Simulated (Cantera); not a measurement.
A freely propagating, adiabatic, planar premixed flame of CH₄ : C₂H₆ : O₂ : N₂ = 1 : 0.32 : 2.84 : 11.1 (molar parts), unburnt at 350 K and 0.132 atm; mixture-averaged transport, grid criteria slope 0.08 and curve 0.16, no radiation.

Computed with Cantera and GRI-Mech 3.0 (53 species, 325 reactions). Burning velocities carry a grid error of a few per cent, more on coarse grids.

### Question
How do the results move with these cheaper or finer settings: unity-Lewis-number transport; multicomponent transport; multicomponent+Soret transport; grid criteria slope 0.5, curve 1; grid criteria slope 0.25, curve 0.5; grid criteria slope 0.03, curve 0.06?

### Answer
| setting | laminar burning velocity | thermal thickness | peak x(CH₂CO) | peak x(H₂O₂) | grid points |
|---|---|---|---|---|---|
| as above | 69.4 cm/s | 2.31 mm | 0.000266 | 5.90e-6 | 163 |
| unity-Lewis-number transport | 44.7 cm/s | 3.01 mm | 0.000178 | 8.28e-6 | 152 |
| multicomponent transport | 69.4 cm/s | 2.35 mm | 0.000268 | 5.83e-6 | 163 |
| multicomponent+Soret transport | 68.8 cm/s | 2.33 mm | 0.000267 | 6.05e-6 | 164 |
| grid criteria slope 0.5, curve 1 | 73.2 cm/s | 2.59 mm | 0.000258 | 7.45e-6 | 51 |
| grid criteria slope 0.25, curve 0.5 | 71.1 cm/s | 2.40 mm | 0.000262 | 6.45e-6 | 81 |
| grid criteria slope 0.03, curve 0.06 | 68.6 cm/s | 2.29 mm | 0.000267 | 5.84e-6 | 382 |
The base run took around 50 core-seconds (rough).
Unity Lewis numbers drop preferential diffusion, which matters most where H2 and H carry the flame; Soret adds thermal diffusion.
